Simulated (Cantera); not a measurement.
Standard-state values (1 bar) from the NASA 1993 polynomials, evaluated with Cantera. Values are per mole of reaction as written; species without (g) are pure solids or liquids, kept so even where they would boil at 1 bar.

3 N2O(g) + 6 Al(g) → O3(g) + 6 AlN

```tsv
T (K)	ΔH° (kJ)	ΔS° (J/K)	ΔG° (kJ)	log10 K
300	-3989.2	-1287.6	-3602.9	627.30
925	-3968.1	-1257.5	-2804.9	158.39
1000	-3963.9	-1253.1	-2710.8	141.59
1075	-3959.6	-1249.0	-2616.9	127.16
1150	?	?	?	?
1225	?	?	?	?
```

Problem. Fill in the missing entries.

Solution. 
- 1150, ΔH° (kJ): -3955.3
- 1150, ΔS° (J/K): -1245.2
- 1150, ΔG° (kJ): -2523.4
- 1150, log10 K: 114.61
- 1225, ΔH° (kJ): -3951.1
- 1225, ΔS° (J/K): -1241.6
- 1225, ΔG° (kJ): -2430.1
- 1225, log10 K: 103.62
